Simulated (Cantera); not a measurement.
What does this Cantera script print?

```python
import numpy as np
import cantera as ct

gas_names = """
    F O3 BF3
""".split()
cond_names = """
    B2O3(L)
""".split()


def load(file, names, dense=False):
    # The tables refer to 1 bar. Condensed volumes are neglected.
    table = {s.name: s for s in ct.Species.list_from_file(file)}
    out = []
    for n in names:
        d = dict(table[n].input_data)
        d["thermo"] = dict(d["thermo"], **{"reference-pressure": 1e5})
        if dense:
            d["equation-of-state"] = {"model": "constant-volume", "density": "1e6 g/cm^3"}
        out.append(ct.Species.from_dict(d))
    return out


species = {s.name: s for s in load("nasa_gas.yaml", gas_names) + load("nasa_condensed.yaml", cond_names)}
# Each term lists the table entries of one substance; the one whose range holds T is used.
reactions = {
    'B2O3 + 6 F(g) = O3(g) + 2 BF3(g)':
        [(-1, ['B2O3(L)']), (-6, ['F']), (1, ['O3']), (2, ['BF3'])],
}


def pick(names, T):
    return next(species[n] for n in names if species[n].thermo.min_temp <= T <= species[n].thermo.max_temp)


results = []
for label, terms in reactions.items():
    print(label)
    print("     T/K   dH/kJ  dS/(J/K)   dG/kJ   log10 K")
    for T in [925, 975, 1025, 1075, 1125, 1175, 1225, 1275]:
        used = [(nu, pick(names, T)) for nu, names in terms]
        dH = sum(nu * s.thermo.h(T) for nu, s in used) / 1e6
        dS = sum(nu * s.thermo.s(T) for nu, s in used) / 1e3
        dG = dH - T * dS / 1e3
        logK = -dG * 1e6 / (ct.gas_constant * T * np.log(10))
        results.append((label, T, dH, dS, dG, logK, [s.name for _, s in used]))
        print(f"{T:8g} {dH:8.1f} {dS:8.1f} {dG:8.1f} {logK:8.2f}")
```

It prints:

```
B2O3 + 6 F(g) = O3(g) + 2 BF3(g)
     T/K   dH/kJ  dS/(J/K)   dG/kJ   log10 K
     925  -1390.6   -351.1  -1065.8    60.18
     975  -1393.1   -353.8  -1048.2    56.15
    1025  -1395.6   -356.3  -1030.4    52.51
    1075  -1398.0   -358.6  -1012.6    49.20
    1125  -1400.4   -360.8   -994.6    46.18
    1175  -1402.8   -362.8   -976.5    43.41
    1225  -1405.0   -364.7   -958.3    40.86
    1275  -1407.3   -366.5   -940.0    38.51
```

Source: NASA polynomial tables (part measured, part estimated), evaluated in Cantera. Condensed species are held in their standard states even where they would react or evaporate.
